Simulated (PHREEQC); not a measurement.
NH3 is added in steps, without added water, to 1 kg of water holding 0.037 mol/kgw KOH, 3.1e-06 mol/kgw H4SiO4 and 0.3 mol/kgw KH2PO4, at 25 °C. Oxygen alone is held at its pressure in air (log pO2 = -0.68). The system is closed to CO2. The run lets Chalcedony precipitate or redissolve, and no other solid.

Base run: PHREEQC, ion-association model, wateq4f.dat. Each further column changes one thing. The table gives H3SiO4- (mol/kgw).

| NH3 added (mol) | base | temperature from 25 to 40 °C | KOH from 0.037 to 0.0185 mol/kgw | H4SiO4 from 3.1e-06 to 6.2e-06 mol/kgw | no solid may form |
|---|---|---|---|---|---|
| 0 | 4.95e-10 | 7.26e-10 | 2.35e-10 | 9.91e-10 | 4.95e-10 |
| 0.067 | 1.86e-9 | 2.72e-9 | 1.40e-9 | 3.71e-9 | 1.86e-9 |
| 0.1172 | 3.70e-9 | 5.39e-9 | 2.91e-9 | 7.40e-9 | 3.70e-9 |
| 0.1842 | 9.75e-9 | 1.39e-8 | 7.30e-9 | 1.95e-8 | 9.75e-9 |
| 0.2512 | 5.39e-8 | 5.97e-8 | 2.80e-8 | 1.08e-7 | 5.39e-8 |
| 0.3015 | 2.97e-7 | 2.04e-7 | 1.79e-7 | 5.94e-7 | 2.97e-7 |
| 0.3685 | 6.57e-7 | 4.41e-7 | 5.36e-7 | 1.31e-6 | 6.57e-7 |
| 0.4188 | 8.75e-7 | 6.00e-7 | 7.61e-7 | 1.75e-6 | 8.75e-7 |
| 0.4858 | 1.11e-6 | 7.86e-7 | 1.01e-6 | 2.22e-6 | 1.11e-6 |
| 0.5527 | 1.30e-6 | 9.47e-7 | 1.21e-6 | 2.61e-6 | 1.30e-6 |
| 0.603 | 1.42e-6 | 1.05e-6 | 1.33e-6 | 2.85e-6 | 1.42e-6 |
| 0.67 | 1.56e-6 | 1.18e-6 | 1.47e-6 | 3.12e-6 | 1.56e-6 |

The ionic strength passes 0.7 mol/kgw, the rough limit of the ion-association models, in part of: base; temperature from 25 to 40 °C; KOH from 0.037 to 0.0185 mol/kgw; H4SiO4 from 3.1e-06 to 6.2e-06 mol/kgw; no solid may form. H3PO4, which wateq4f.dat lacks, is added to it with the constant of phreeqc.dat. Away from 25 °C the constants follow the database's enthalpies or fits; those with neither stay at their 25 °C values.
